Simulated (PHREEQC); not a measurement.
Part of a PHREEQC output (ion-association model, phreeqc.dat) (species under 1e-09 mol/kgw left out):

```
Initial solution 1.

-----------------------------Solution composition------------------------------

	Elements           Molality       Moles

	C(4)              2.600e-02   2.600e-02
	Cl                5.400e-04   5.400e-04
	K                 2.654e-02   2.654e-02
	Na                6.600e-04   6.600e-04
	S(6)              3.300e-04   3.300e-04

----------------------------Description of solution----------------------------

                                       pH  =   8.171      Charge balance
                                       pe  =   4.000
    Specific Conductance (µS/cm,  30°C)  = 3232
                        Density (g/cm³)  =   0.99741
                               Volume (L)  =   1.00528
                        Activity of water  =   0.999
                 Ionic strength (mol/kgw)  =   2.776e-02
                       Mass of water (kg)  =   1.000e+00
                 Total alkalinity (eq/kg)  =   2.600e-02
                       Total CO2 (mol/kg)  =   2.600e-02
                       Temperature (°C)  =  30.00
                  Electrical balance (eq)  =  -2.089e-12
 Percent error, 100*(Cat-|An|)/(Cat+|An|)  =  -0.00
                               Iterations  =   6
                                  Total H  = 1.110378e+02
                                  Total O  = 5.558523e+01

----------------------------Distribution of species----------------------------

                                               Log       Log       Log    mole V
   Species          Molality    Activity  Molality  Activity     Gamma  cm³/mol

   OH-             2.566e-06   2.174e-06    -5.591    -5.663    -0.072     -3.79
   H+              7.699e-09   6.746e-09    -8.114    -8.171    -0.057      0.00
   H2O             5.551e+01   9.991e-01     1.744    -0.000     0.000     18.09
C(4)          2.600e-02
   HCO3-           2.537e-02   2.179e-02    -1.596    -1.662    -0.066     25.20
   CO2             3.112e-04   3.132e-04    -3.507    -3.504     0.003     34.68
   CO3-2           3.061e-04   1.665e-04    -3.514    -3.779    -0.265     -4.45
   NaHCO3          6.587e-06   6.630e-06    -5.181    -5.179     0.003      1.80
   NaCO3-          2.592e-06   2.210e-06    -5.586    -5.656    -0.069     -0.38
   (CO2)2          2.101e-09   2.114e-09    -8.678    -8.675     0.003     69.35
Cl            5.400e-04
   Cl-             5.400e-04   4.585e-04    -3.268    -3.339    -0.071     18.32
K             2.654e-02
   K+              2.651e-02   2.248e-02    -1.577    -1.648    -0.071      9.28
   KSO4-           3.201e-05   2.749e-05    -4.495    -4.561    -0.066     34.34
Na            6.600e-04
   Na+             6.503e-04   5.563e-04    -3.187    -3.255    -0.068     -1.05
   NaHCO3          6.587e-06   6.630e-06    -5.181    -5.179     0.003      1.80
   NaCO3-          2.592e-06   2.210e-06    -5.586    -5.656    -0.069     -0.38
   NaSO4-          5.349e-07   4.593e-07    -6.272    -6.338    -0.066     14.76
S(6)          3.300e-04
   SO4-2           2.975e-04   1.597e-04    -3.527    -3.797    -0.270     15.60
   KSO4-           3.201e-05   2.749e-05    -4.495    -4.561    -0.066     34.34
   NaSO4-          5.349e-07   4.593e-07    -6.272    -6.338    -0.066     14.76

------------------------------Saturation indices-------------------------------

  Phase               SI** log IAP   log K(303 K,   1 atm)

  CO2(g)           -1.98     -3.50   -1.52  CO2
  H2(g)           -24.40    -27.51   -3.11  H2
  H2O(g)           -1.38     -0.00    1.38  H2O
  Halite           -8.17     -6.59    1.57  NaCl
  O2(g)           -32.84    -35.77   -2.93  O2
  Sylvite          -5.91     -4.99    0.92  KCl

**For a gas, SI = log10(fugacity). Fugacity = pressure * phi / 1 atm.
  For ideal gases, phi = 1.
```

What share of the C does its main species hold, and what mean charge does dissolved C carry?

HCO3- holds 98 % of the C; over all its species the charge per C is -1.00.

No solid was allowed to form. Rows of some solids may be left out of the saturation table. The pe isn't typed and stays at its default of 4, so the indices of metals, sulfur and redox gases mean little.
